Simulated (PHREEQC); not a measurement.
Part of a PHREEQC output (ion-association model, phreeqc.dat) (species under 1e-09 mol/kgw left out):

```
Initial solution 1.

-----------------------------Solution composition------------------------------

	Elements           Molality       Moles

	Cu(2)             1.300e-04   1.300e-04
	K                 5.600e-05   5.600e-05
	S(6)              7.280e-04   7.280e-04

----------------------------Description of solution----------------------------

                                       pH  =   2.986      Charge balance
                                       pe  =   4.000
    Specific Conductance (µS/cm,  25°C)  = 483
                        Density (g/cm³)  =   0.99711
                               Volume (L)  =   1.00298
                        Activity of water  =   1.000
                 Ionic strength (mol/kgw)  =   2.157e-03
                       Mass of water (kg)  =   1.000e+00
                 Total alkalinity (eq/kg)  =  -1.140e-03
                       Temperature (°C)  =  25.00
                  Electrical balance (eq)  =   6.906e-14
 Percent error, 100*(Cat-|An|)/(Cat+|An|)  =   0.00
                               Iterations  =   9
                                  Total H  = 1.110136e+02
                                  Total O  = 5.550913e+01

----------------------------Distribution of species----------------------------

                                               Log       Log       Log    mole V
   Species          Molality    Activity  Molality  Activity     Gamma  cm³/mol

   H+              1.083e-03   1.032e-03    -2.965    -2.986    -0.021      0.00
   H2O             5.551e+01   1.000e+00     1.744    -0.000     0.000     18.07
Cu(2)         1.300e-04
   Cu+2            1.193e-04   9.766e-05    -3.924    -4.010    -0.087    -26.56
   CuSO4           1.074e-05   1.074e-05    -4.969    -4.969     0.000     13.09
K             5.600e-05
   K+              5.579e-05   5.298e-05    -4.253    -4.276    -0.022      9.02
   KSO4-           2.110e-07   2.006e-07    -6.676    -6.698    -0.022     34.12
S(6)          7.280e-04
   SO4-2           6.601e-04   5.389e-04    -3.180    -3.268    -0.088     14.57
   HSO4-           5.694e-05   5.409e-05    -4.245    -4.267    -0.022     40.29
   CuSO4           1.074e-05   1.074e-05    -4.969    -4.969     0.000     13.09
   KSO4-           2.110e-07   2.006e-07    -6.676    -6.698    -0.022     34.12

------------------------------Saturation indices-------------------------------

  Phase               SI** log IAP   log K(298 K,   1 atm)

  H2(g)           -14.02    -17.12   -3.10  H2
  H2O(g)           -1.50     -0.00    1.50  H2O
  O2(g)           -55.24    -58.14   -2.89  O2

**For a gas, SI = log10(fugacity). Fugacity = pressure * phi / 1 atm.
  For ideal gases, phi = 1.
```

### Question
What share of the S does its main species hold, and what mean charge does dissolved S carry?

### Answer
SO4-2 holds 91 % of the S; over all its species the charge per S is -1.89.

Precipitation was switched off in this run. Rows of some solids may be left out of the saturation table. The pe isn't typed and stays at its default of 4, so the indices of metals, sulfur and redox gases mean little.
